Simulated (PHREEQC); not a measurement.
PHREEQC input (ion-association model, phreeqc.dat):

```
SOLUTION 1
  temp 2.1
  units mmol/kgw
  pH 7 charge
  F 1.4
  S(6) 0.039
  Na 0.078
  Cl 13
  K 13
END
```

Output:

```
Initial solution 1.

-----------------------------Solution composition------------------------------

	Elements           Molality       Moles

	Cl                1.300e-02   1.300e-02
	F                 1.400e-03   1.400e-03
	K                 1.300e-02   1.300e-02
	Na                7.800e-05   7.800e-05
	S(6)              3.900e-05   3.900e-05

----------------------------Description of solution----------------------------

                                       pH  =   3.123      Charge balance
                                       pe  =   4.000
    Specific Conductance (µS/cm,   2°C)  = 1131
                        Density (g/cm³)  =   1.00062
                               Volume (L)  =   1.00038
                        Activity of water  =   1.000
                 Ionic strength (mol/kgw)  =   1.395e-02
                       Mass of water (kg)  =   1.000e+00
                 Total alkalinity (eq/kg)  =  -1.400e-03
                       Temperature (°C)  =   2.10
                  Electrical balance (eq)  =   3.795e-18
 Percent error, 100*(Cat-|An|)/(Cat+|An|)  =   0.00
                               Iterations  =   7
                                  Total H  = 1.110138e+02
                                  Total O  = 5.550637e+01

----------------------------Distribution of species----------------------------

                                               Log       Log       Log    mole V
   Species          Molality    Activity  Molality  Activity     Gamma  cm³/mol

   H+              8.330e-04   7.542e-04    -3.079    -3.123    -0.043      0.00
   OH-             2.110e-12   1.875e-12   -11.676   -11.727    -0.051     -5.79
   H2O             5.551e+01   9.995e-01     1.744    -0.000     0.000     18.02
Cl            1.300e-02
   Cl-             1.300e-02   1.157e-02    -1.886    -1.937    -0.051     16.74
F             1.400e-03
   F-              8.328e-04   7.401e-04    -3.079    -3.131    -0.051     -2.05
   HF              5.643e-04   5.661e-04    -3.248    -3.247     0.001     10.96
   HF2-            1.408e-06   1.255e-06    -5.851    -5.901    -0.050     20.29
   NaF             2.956e-08   2.965e-08    -7.529    -7.528     0.001      6.00
H(0)          1.028e-17
   H2              5.138e-18   5.155e-18   -17.289   -17.288     0.001     28.64
K             1.300e-02
   K+              1.300e-02   1.156e-02    -1.886    -1.937    -0.051      7.97
   KSO4-           1.366e-06   1.222e-06    -5.865    -5.913    -0.048     33.06
Na            7.800e-05
   Na+             7.796e-05   6.963e-05    -4.108    -4.157    -0.049     -3.14
   NaF             2.956e-08   2.965e-08    -7.529    -7.528     0.001      6.00
   NaSO4-          7.730e-09   6.918e-09    -8.112    -8.160    -0.048     14.46
   NaOH            1.301e-26   1.305e-26   -25.886   -25.884     0.001     (0)
O(0)          0.000e+00
   O2              0.000e+00   0.000e+00   -65.811   -65.810     0.001     27.84
S(6)          3.900e-05
   SO4-2           3.641e-05   2.320e-05    -4.439    -4.634    -0.196      9.53
   KSO4-           1.366e-06   1.222e-06    -5.865    -5.913    -0.048     33.06
   HSO4-           1.220e-06   1.087e-06    -5.914    -5.964    -0.050     37.78
   NaSO4-          7.730e-09   6.918e-09    -8.112    -8.160    -0.048     14.46

------------------------------Saturation indices-------------------------------

  Phase               SI** log IAP   log K(275 K,   1 atm)

  H2(g)           -14.27    -17.29   -3.02  H2
  H2O(g)           -2.15     -0.00    2.14  H2O
  Halite           -7.64     -6.09    1.55  NaCl
  O2(g)           -63.13    -65.81   -2.68  O2
  Sylvite          -4.65     -3.87    0.78  KCl

**For a gas, SI = log10(fugacity). Fugacity = pressure * phi / 1 atm.
  For ideal gases, phi = 1.
```

Precipitation was switched off in this run. At this temperature some constants are extrapolated from 25 °C, and those without enthalpy data are left unchanged. Rows of some solids may be left out of the saturation table. The pe isn't typed and stays at its default of 4, so the indices of metals, sulfur and redox gases mean little. Solids whose constants lack an enthalpy keep their 25 °C log K in the table.
